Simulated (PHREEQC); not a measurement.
PHREEQC input (ion-association model, wateq4f.dat):

```
SOLUTION 1
  temp 10
  units mmol/kgw
  pH 7 charge
  B 8.1
  F 32.4
  Cu(2) 1.6
END
```

Output (species under 1e-08 mol/kgw left out):

```
Initial solution 1.

-----------------------------Solution composition------------------------------

	Elements           Molality       Moles

	B                 8.100e-03   8.100e-03
	Cu(2)             1.600e-03   1.600e-03
	F                 3.240e-02   3.240e-02

----------------------------Description of solution----------------------------

                                       pH  =   2.362      Charge balance
                                       pe  =   4.000
                        Activity of water  =   1.000
                 Ionic strength (mol/kgw)  =   9.511e-03
                       Mass of water (kg)  =   1.000e+00
                 Total alkalinity (eq/kg)  =  -2.920e-02
                       Temperature (°C)  =  10.00
                  Electrical balance (eq)  =   2.407e-11
 Percent error, 100*(Cat-|An|)/(Cat+|An|)  =   0.00
                               Iterations  =   8
                                  Total H  = 1.110248e+02
                                  Total O  = 5.550994e+01

----------------------------Distribution of species----------------------------

                                               Log       Log       Log    mole V
   Species          Molality    Activity  Molality  Activity     Gamma  cm³/mol

   H+              4.740e-03   4.345e-03    -2.324    -2.362    -0.038      0.00
   H2O             5.551e+01   9.997e-01     1.744    -0.000     0.000     18.02
B             8.100e-03
   BF4-            6.506e-03   5.866e-03    -2.187    -2.232    -0.045     (0)
   H3BO3           1.012e-03   1.014e-03    -2.995    -2.994     0.001     (0)
   BF3OH-          4.810e-04   4.337e-04    -3.318    -3.363    -0.045     (0)
   BF2(OH)2-       1.010e-04   9.110e-05    -3.996    -4.041    -0.045     (0)
   BF(OH)3-        2.840e-07   2.561e-07    -6.547    -6.592    -0.045     (0)
Cu(2)         1.600e-03
   Cu+2            1.586e-03   1.089e-03    -2.800    -2.963    -0.163     (0)
   CuF+            1.416e-05   1.283e-05    -4.849    -4.892    -0.043     (0)
F             3.240e-02
   BF4-            6.506e-03   5.866e-03    -2.187    -2.232    -0.045     (0)
   HF              3.746e-03   3.755e-03    -2.426    -2.425     0.001     (0)
   F-              8.274e-04   7.482e-04    -3.082    -3.126    -0.044     (0)
   BF3OH-          4.810e-04   4.337e-04    -3.318    -3.363    -0.045     (0)
   BF2(OH)2-       1.010e-04   9.110e-05    -3.996    -4.041    -0.045     (0)
   H2F2            6.181e-05   6.195e-05    -4.209    -4.208     0.001     (0)
   CuF+            1.416e-05   1.283e-05    -4.849    -4.892    -0.043     (0)
   HF2-            1.030e-05   9.318e-06    -4.987    -5.031    -0.044     (0)
   BF(OH)3-        2.840e-07   2.561e-07    -6.547    -6.592    -0.045     (0)

------------------------------Saturation indices-------------------------------

  Phase               SI** log IAP   log K(283 K,   1 atm)

  Cu(OH)2          -7.47      1.76    9.23  Cu(OH)2
  CuF2             -9.11     -9.21   -0.10  CuF2
  CuF2:2H2O        -4.81     -9.22   -4.41  CuF2:2H2O
  H2(g)           -12.72    -15.81   -3.08  H2
  H2O(g)           -1.92     -0.00    1.92  H2O
  O2(g)           -63.10    -65.87   -2.77  O2
  Tenorite         -6.45      1.76    8.21  CuO

**For a gas, SI = log10(fugacity). Fugacity = pressure * phi / 1 atm.
  For ideal gases, phi = 1.
```

No solid was allowed to form. At this temperature some constants are extrapolated from 25 °C, and those without enthalpy data are left unchanged. Real BF4- forms and hydrolyses slowly; the run takes it at equilibrium. Rows of some solids may be left out of the saturation table. The pe isn't typed and stays at its default of 4, so the indices of metals, sulfur and redox gases mean little. Solids whose constants lack an enthalpy keep their 25 °C log K in the table.
